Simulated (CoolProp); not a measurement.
CHF3 (R23) at 298.15 K and 1.32 MPa flows at 0.33 m/s in a round tube of 10 mm bore and 45 µm roughness, fully developed (64/Re and Nu = 3.66 if laminar; Colebrook and Gnielinski if turbulent). Each further row changes one setting.

Computed with CoolProp (reference Helmholtz-energy equation of state, Penoncello 2003).

```json
[
 {"case": "as stated", "Reynolds number": "9120", "Darcy friction factor": "0.0376", "pressure drop (Pa/m)": "8.55", "heat-transfer coefficient (W/(m² K))": "54.7", "mass flow (kg/h)": "3.90"},
 {"case": "velocity 0.66 m/s", "Reynolds number": "18200", "Darcy friction factor": "0.0341", "pressure drop (Pa/m)": "31.0", "heat-transfer coefficient (W/(m² K))": "105", "mass flow (kg/h)": "7.80"},
 {"case": "diameter 20 mm", "Reynolds number": "18200", "Darcy friction factor": "0.0307", "pressure drop (Pa/m)": "3.49", "heat-transfer coefficient (W/(m² K))": "46.9", "mass flow (kg/h)": "15.6"}
]
```

Viscosity comes from a separate model (Shan 2000). Thermal conductivity comes from a separate model (Shan 2000).
